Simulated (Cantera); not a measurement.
**Ignition delay**

Mixture: 4.16 % C2H4, 20.1 % O2, 75.7 % N2, equivalence ratio 0.62, at 1.10 bar, adiabatic and at constant pressure. Ignition delay is the time to a rise of 400 K.

Computed with Cantera and GRI-Mech 3.0 (53 species, 325 reactions). GRI-Mech 3.0 was tuned for natural gas; its chemistry of ethylene as a main component is partial and can be far from experiment. Where the delays flatten at high temperature, the 400 K rule measures the pace of heat release, not the induction time.

```tsv
T0 (K)	delay (ms)
1175	0.618
1225	0.239
1275	0.135
1325	0.0898
1375	0.0651
1425	0.0497
1475	0.0393
1525	0.0320
1575	0.0265
1625	0.0223
```

The apparent activation energy between 1525 and 1625 K comes out as 74 kJ/mol.
